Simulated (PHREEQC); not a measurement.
PHREEQC input (ion-association model, wateq4f.dat):

```
SOLUTION 1
  temp 25
  units mol/kgw
  pH 7 charge
  Cl 0.13
  S(6) 0.401
  Fe(2) 0.38
  Ni 0.021
END
```

Output (species under 1e-10 mol/kgw left out):

```
Initial solution 1.

-----------------------------Solution composition------------------------------

	Elements           Molality       Moles

	Cl                1.300e-01   1.300e-01
	Fe(2)             3.800e-01   3.800e-01
	Ni                2.100e-02   2.100e-02
	S(6)              4.010e-01   4.010e-01

----------------------------Description of solution----------------------------

                                       pH  =   1.696      Charge balance
                                       pe  =   4.000
                        Activity of water  =   0.987
                 Ionic strength (mol/kgw)  =   8.184e-01
                       Mass of water (kg)  =   1.000e+00
                 Total alkalinity (eq/kg)  =  -1.300e-01
                       Temperature (°C)  =  25.00
                  Electrical balance (eq)  =  -1.243e-13
 Percent error, 100*(Cat-|An|)/(Cat+|An|)  =  -0.00
                               Iterations  =  10
                                  Total H  = 1.111424e+02
                                  Total O  = 5.711022e+01

----------------------------Distribution of species----------------------------

                                               Log       Log       Log    mole V
   Species          Molality    Activity  Molality  Activity     Gamma  cm³/mol

   H+              2.691e-02   2.015e-02    -1.570    -1.696    -0.126      0.00
   H2O             5.551e+01   9.870e-01     1.744    -0.006     0.000     18.07
Cl            1.300e-01
   Cl-             1.223e-01   7.473e-02    -0.913    -1.127    -0.214     (0)
   FeCl+           6.724e-03   4.386e-03    -2.172    -2.358    -0.186     (0)
   NiCl+           7.342e-04   5.608e-04    -3.134    -3.251    -0.117     (0)
   NiCl2           1.260e-04   1.522e-04    -3.900    -3.818     0.082     (0)
Fe(2)         3.800e-01
   Fe+2            1.957e-01   4.251e-02    -0.708    -1.371    -0.663     (0)
   FeSO4           1.468e-01   1.772e-01    -0.833    -0.751     0.082     (0)
   FeHSO4+         3.074e-02   2.348e-02    -1.512    -1.629    -0.117     (0)
   FeCl+           6.724e-03   4.386e-03    -2.172    -2.358    -0.186     (0)
   FeOH+           1.010e-09   6.585e-10    -8.996    -9.181    -0.186     (0)
Ni            2.100e-02
   NiSO4           1.131e-02   1.366e-02    -1.947    -1.865     0.082     (0)
   Ni+2            8.778e-03   2.988e-03    -2.057    -2.525    -0.468     (0)
   NiCl+           7.342e-04   5.608e-04    -3.134    -3.251    -0.117     (0)
   NiCl2           1.260e-04   1.522e-04    -3.900    -3.818     0.082     (0)
   Ni(SO4)2-2      5.052e-05   1.719e-05    -4.297    -4.765    -0.468     (0)
S(6)          4.010e-01
   FeSO4           1.468e-01   1.772e-01    -0.833    -0.751     0.082     (0)
   SO4-2           1.397e-01   2.344e-02    -0.855    -1.630    -0.775     (0)
   HSO4-           7.236e-02   4.593e-02    -1.141    -1.338    -0.197     (0)
   FeHSO4+         3.074e-02   2.348e-02    -1.512    -1.629    -0.117     (0)
   NiSO4           1.131e-02   1.366e-02    -1.947    -1.865     0.082     (0)
   Ni(SO4)2-2      5.052e-05   1.719e-05    -4.297    -4.765    -0.468     (0)

------------------------------Saturation indices-------------------------------

  Phase               SI** log IAP   log K(298 K,   1 atm)

  Bunsenite       -11.59      0.86   12.45  NiO
  H2(g)           -11.39    -14.54   -3.15  H2
  H2O(g)           -1.52     -0.01    1.51  H2O
  Melanterite      -0.83     -3.04   -2.21  FeSO4:7H2O
  Morenosite       -1.83     -4.19   -2.36  NiSO4:7H2O
  Ni(OH)2          -9.94      0.86   10.80  Ni(OH)2
  Ni4(OH)6SO4     -33.59     -1.59   32.00  Ni4(OH)6SO4
  O2(g)           -60.42    -63.31   -2.89  O2
  Retgersite       -2.15     -4.19   -2.04  NiSO4:6H2O

**For a gas, SI = log10(fugacity). Fugacity = pressure * phi / 1 atm.
  For ideal gases, phi = 1.
```

No solid was allowed to form. The ionic strength is past about 0.7 mol/kgw, beyond the range of this activity model, so the values are rough. Rows of some solids may be left out of the saturation table. The pe isn't typed and stays at its default of 4, so the indices of metals, sulfur and redox gases mean little.
